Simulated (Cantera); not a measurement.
An adiabatic, constant-pressure homogeneous reactor starts with 7.12 % C2H4, 19.4 % O2, 73.3 % N2, 0.121 % H2, equivalence ratio 1.1, at 1000 K and 9.87 atm.

Detailed kinetics in Cantera: GRI-Mech 3.0 (53 species, 325 reactions). GRI-Mech 3.0 was tuned for natural gas; its chemistry of ethylene as a main component is partial and can be far from experiment.

Predict: time of steepest temperature rise; temperature at 0.700 s; equilibrium temperature; x(O2) at 0.700 s; x(H2) at 0.700 s; x(NO2) at 0.700 s; x(H2O2) at 0.700 s; x(N2O) at 0.700 s.


- time of steepest temperature rise = 11.9 ms
- temperature at 0.700 s = 2801 K
- equilibrium temperature = 2801 K
- x(O2) at 0.700 s = 0.00654 (gas-phase equilibrium 0.00654)
- x(H2) at 0.700 s = 0.0105 (gas-phase equilibrium 0.0105)
- x(NO2) at 0.700 s = 2.31e-6 (gas-phase equilibrium 2.31e-6)
- x(H2O2) at 0.700 s = 3.93e-7 (gas-phase equilibrium 3.93e-7)
- x(N2O) at 0.700 s = 1.03e-6 (gas-phase equilibrium 1.03e-6)
